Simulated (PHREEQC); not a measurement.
Make-up at 25 °C: 16 mmol/kgw NH4HF2, 0.52 mmol/kgw H2SiF6, 21 mmol/kgw HBF4 and 58 mmol/kgw HCl. Closed to the air; pH follows from the charge balance.

The numbers come from PHREEQC with the ion-association model, wateq4f.dat.

Q: Give the saturation index SI = log(IAP/K) of SiO2(a) (SiO2), Chalcedony (SiO2), Quartz (SiO2), before anything precipitates. Which could form?

A: SiO2(a) -5.34; Chalcedony -4.50; Quartz -4.08. All of them are undersaturated. (pH 1.27.)

SiF6-2 is the database's only silicon fluoride. Real BF4- forms and hydrolyses slowly; the run takes it at equilibrium.
